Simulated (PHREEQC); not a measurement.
PHREEQC input (Pitzer model, pitzer.dat):

```
SOLUTION 1
  temp 25
  units mmol/kgw
  pH 7 charge
  C(4) 16.1
  Na 29.1
  Cl 0.13
  K 0.13
END
```

Output:

```
Initial solution 1.

-----------------------------Solution composition------------------------------

	Elements           Molality       Moles

	C(4)              1.610e-02   1.610e-02
	Cl                1.300e-04   1.300e-04
	K                 1.300e-04   1.300e-04
	Na                2.910e-02   2.910e-02

----------------------------Description of solution----------------------------

                                       pH  =  10.600      Charge balance
                                       pe  =   4.000
    Specific Conductance (µS/cm,  25°C)  = 2905
                        Density (g/cm³)  =   0.99868
                               Volume (L)  =   1.00298
                        Activity of water  =   0.999
                 Ionic strength (mol/kgw)  =   4.174e-02
                       Mass of water (kg)  =   1.000e+00
                 Total alkalinity (eq/kg)  =   2.910e-02
                       Total CO2 (mol/kg)  =   1.610e-02
                       Temperature (°C)  =  25.00
                  Electrical balance (eq)  =  -6.782e-14
 Percent error, 100*(Cat-|An|)/(Cat+|An|)  =  -0.00
                               Iterations  =  13
                         Gamma iterations  =   3
                      Osmotic coefficient  =   0.90110
                         Density of water  =   0.99704
                                  Total H  = 1.110165e+02
                                  Total O  = 5.555500e+01

----------------------------Distribution of species----------------------------

                                                    MacInnes  MacInnes
                                MacInnes       Log       Log       Log    mole V
   Species          Molality    Activity  Molality  Activity     Gamma  cm³/mol

   OH-             4.857e-04   4.025e-04    -3.314    -3.395    -0.082     -3.90
   H+              3.158e-11   2.513e-11   -10.501   -10.600    -0.099      0.00
   H2O             5.551e+01   9.993e-01     1.744    -0.000     0.000     18.07
C(4)          1.610e-02
   CO3-2           1.251e-02   5.930e-03    -1.903    -2.227    -0.324     -3.08
   HCO3-           3.585e-03   3.254e-03    -2.445    -2.488    -0.042     24.98
   CO2             1.787e-07   1.796e-07    -6.748    -6.746     0.002     34.43
Cl            1.300e-04
   Cl-             1.300e-04   1.075e-04    -3.886    -3.969    -0.083     18.24
K             1.300e-04
   K+              1.300e-04   1.066e-04    -3.886    -3.972    -0.086      9.15
Na            2.910e-02
   Na+             2.910e-02   2.409e-02    -1.536    -1.618    -0.082     -1.24

------------------------------Saturation indices-------------------------------

  Phase               SI** log IAP   log K(298 K,   1 atm)

  CO2(g)           -5.28     -6.75   -1.47  CO2
  H2O(g)           -1.50     -0.00    1.50  H2O
  Halite           -7.17     -5.59    1.58  NaCl
  Kalicinite       -6.86    -16.80   -9.94  KHCO3
  Nahcolite        -3.70    -14.45  -10.74  NaHCO3
  Natron           -4.64     -5.47   -0.82  Na2CO3:10H2O
  Sylvite          -8.84     -7.94    0.90  KCl
  Trona            -8.53    -19.91  -11.38  Na3H(CO3)2:2H2O

**For a gas, SI = log10(fugacity). Fugacity = pressure * phi / 1 atm.
  For ideal gases, phi = 1.
```

This is a speciation only: nothing precipitates in the calculation. Rows of some solids may be left out of the saturation table. The pe isn't typed and stays at its default of 4, so the indices of metals, sulfur and redox gases mean little.
